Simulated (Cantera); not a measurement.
**Premixed flame**

A freely propagating, adiabatic, planar premixed flame of 4.70 % C₂H₆, 20.1 % O₂, 75.2 % N₂, unburnt at 648 K and 13300 Pa; mixture-averaged transport, grid criteria slope 0.08 and curve 0.16, no radiation.

Computed with Cantera and GRI-Mech 3.0 (53 species, 325 reactions). Burning velocities carry a grid error of a few per cent, more on coarse grids.

```json
[
 {"z (mm)": "-5.56", "T (K)": "648", "u (m/s)": "1.86", "x C₂H₆": "0.0470", "x O₂": "0.201", "x CH₂O": "1.94e-7", "x N₂O": "<1e-8", "x NO": "<1e-8", "x C₂H₂": "<1e-8"},
 {"z (mm)": "-3.71", "T (K)": "649", "u (m/s)": "1.86", "x C₂H₆": "0.0469", "x O₂": "0.200", "x CH₂O": "2.94e-6", "x N₂O": "<1e-8", "x NO": "<1e-8", "x C₂H₂": "1.22e-7"},
 {"z (mm)": "-2.78", "T (K)": "653", "u (m/s)": "1.88", "x C₂H₆": "0.0468", "x O₂": "0.199", "x CH₂O": "1.66e-5", "x N₂O": "<1e-8", "x NO": "<1e-8", "x C₂H₂": "6.95e-7"},
 {"z (mm)": "-1.85", "T (K)": "687", "u (m/s)": "1.99", "x C₂H₆": "0.0459", "x O₂": "0.196", "x CH₂O": "0.000159", "x N₂O": "<1e-8", "x NO": "3.81e-8", "x C₂H₂": "7.38e-6"},
 {"z (mm)": "-0.927", "T (K)": "958", "u (m/s)": "2.82", "x C₂H₆": "0.0355", "x O₂": "0.171", "x CH₂O": "0.00140", "x N₂O": "<1e-8", "x NO": "4.63e-7", "x C₂H₂": "0.000111"},
 {"z (mm)": "-0.463", "T (K)": "1309", "u (m/s)": "3.94", "x C₂H₆": "0.0169", "x O₂": "0.136", "x CH₂O": "0.00199", "x N₂O": "<1e-8", "x NO": "1.28e-6", "x C₂H₂": "0.000350"},
 {"z (mm)": "0", "T (K)": "1663", "u (m/s)": "5.09", "x C₂H₆": "0.00167", "x O₂": "0.0947", "x CH₂O": "0.00111", "x N₂O": "<1e-8", "x NO": "2.92e-6", "x C₂H₂": "0.000583"},
 {"z (mm)": "0.463", "T (K)": "1799", "u (m/s)": "5.53", "x C₂H₆": "1.58e-5", "x O₂": "0.0691", "x CH₂O": "0.000143", "x N₂O": "1.57e-8", "x NO": "5.06e-6", "x C₂H₂": "0.000132"},
 {"z (mm)": "0.927", "T (K)": "1826", "u (m/s)": "5.61", "x C₂H₆": "3.46e-8", "x O₂": "0.0584", "x CH₂O": "7.04e-6", "x N₂O": "2.07e-8", "x NO": "6.54e-6", "x C₂H₂": "6.39e-6"},
 {"z (mm)": "1.85", "T (K)": "1848", "u (m/s)": "5.65", "x C₂H₆": "<1e-8", "x O₂": "0.0515", "x CH₂O": "3.17e-8", "x N₂O": "2.35e-8", "x NO": "8.02e-6", "x C₂H₂": "1.06e-8"},
 {"z (mm)": "3.71", "T (K)": "1874", "u (m/s)": "5.71", "x C₂H₆": "<1e-8", "x O₂": "0.0481", "x CH₂O": "<1e-8", "x N₂O": "2.32e-8", "x NO": "1.00e-5", "x C₂H₂": "<1e-8"},
 {"z (mm)": "7.42", "T (K)": "1908", "u (m/s)": "5.80", "x C₂H₆": "<1e-8", "x O₂": "0.0467", "x CH₂O": "<1e-8", "x N₂O": "2.39e-8", "x NO": "1.39e-5", "x C₂H₂": "<1e-8"},
 {"z (mm)": "14.8", "T (K)": "1959", "u (m/s)": "5.93", "x C₂H₆": "<1e-8", "x O₂": "0.0455", "x CH₂O": "<1e-8", "x N₂O": "2.61e-8", "x NO": "2.20e-5", "x C₂H₂": "<1e-8"}
]
```
x: mole fraction of selected species; z is measured from the peak of heat release.

```json
{
 "laminar_burning_velocity": "186 cm/s",
 "thermal_thickness": "1.85 mm",
 "peak x(CH₂O)": "0.00199",
 "peak x(C₂H₂)": "0.000598",
 "grid_points": "161"
}
```
